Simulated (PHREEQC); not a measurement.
PHREEQC input (ion-association model, phreeqc.dat):

```
SOLUTION 1
  temp 80
  units mmol/kgw
  pH 7 charge
  Cl 0.19
  Na 0.19
END
USE solution 1
INCREMENTAL_REACTIONS true
KINETICS 1
  Quartz
    -formula SiO2
    -m0 0.16
    -parms 9.4 1.3
  -steps 1.25e+07 1.25e+07 1.25e+07 1.25e+07 1.25e+07 1.25e+07 1.25e+07 1.25e+07 1.25e+07 1.25e+07 1.25e+07 1.25e+07 1.25e+07 1.25e+07 1.25e+07 1.25e+07
  -cvode true
EQUILIBRIUM_PHASES 1
  CO2(g) -0.5 10
  O2(g) -0.68 10
SELECTED_OUTPUT 1
  -reset false
  -pH true
  -pe true
  -ionic_strength true
  -water true
  -kinetic_reactants Quartz
  -totals C Cl Na Si C(-4) C(4)
  -molalities H+ Na+ H4SiO4 Cl- CO3-2 OH- O2 HCO3- CO2 (CO2)2
    NaOH NaCO3- NaHCO3 H3SiO4- H2SiO4-2
  -saturation_indices Quartz Halite
PRINT
  -reset false
END
```

Selected output (columns that matter, 16 of 16 rows; time (s) added in front):

```
time (s)	pH	mu	C	Si	m_H+	m_H4SiO4	m_OH-	si_Quartz	k_Quartz	dk_Quartz
1.25e+07	4.3685	0.00023363	0.0040352	0.00012356	4.3632e-05	0.00012356	6.1422e-09	-0.6114	0.15988	-0.00012356
2.5e+07	4.3685	0.00023363	0.0040352	0.00021685	4.3632e-05	0.00021684	6.1421e-09	-0.3671	0.15978	-9.3288e-05
3.75e+07	4.3685	0.00023363	0.0040352	0.0002873	4.3633e-05	0.0002873	6.142e-09	-0.2449	0.15971	-7.0455e-05
5e+07	4.3685	0.00023363	0.0040352	0.00034051	4.3633e-05	0.0003405	6.142e-09	-0.1711	0.15966	-5.3202e-05
6.25e+07	4.3685	0.00023363	0.0040351	0.0003807	4.3633e-05	0.0003807	6.142e-09	-0.1227	0.15962	-4.0195e-05
7.5e+07	4.3685	0.00023363	0.0040351	0.00041108	4.3634e-05	0.00041107	6.1419e-09	-0.0893	0.15959	-3.0371e-05
8.75e+07	4.3685	0.00023363	0.0040351	0.00043403	4.3634e-05	0.00043402	6.1419e-09	-0.0658	0.15957	-2.2952e-05
1e+08	4.3685	0.00023363	0.0040351	0.00045138	4.3634e-05	0.00045137	6.1419e-09	-0.0487	0.15955	-1.7348e-05
1.125e+08	4.3685	0.00023363	0.0040351	0.00046447	4.3634e-05	0.00046447	6.1419e-09	-0.0363	0.15954	-1.3098e-05
1.25e+08	4.3685	0.00023363	0.0040351	0.00047438	4.3634e-05	0.00047437	6.1419e-09	-0.0271	0.15953	-9.9015e-06
1.375e+08	4.3685	0.00023363	0.0040351	0.00048185	4.3634e-05	0.00048184	6.1418e-09	-0.0204	0.15952	-7.4745e-06
1.5e+08	4.3685	0.00023363	0.0040351	0.00048749	4.3634e-05	0.00048749	6.1418e-09	-0.0153	0.15951	-5.643e-06
1.625e+08	4.3685	0.00023363	0.0040351	0.00049176	4.3634e-05	0.00049175	6.1418e-09	-0.0115	0.15951	-4.2637e-06
1.75e+08	4.3685	0.00023363	0.0040351	0.00049498	4.3634e-05	0.00049497	6.1418e-09	-0.0087	0.15951	-3.2211e-06
1.875e+08	4.3685	0.00023363	0.0040351	0.00049741	4.3634e-05	0.0004974	6.1418e-09	-0.0066	0.1595	-2.4326e-06
2e+08	4.3685	0.00023363	0.0040351	0.00049925	4.3634e-05	0.00049924	6.1418e-09	-0.005	0.1595	-1.8367e-06
```

Away from 25 °C the constants follow the database's enthalpies or fits; those with neither stay at their 25 °C values.
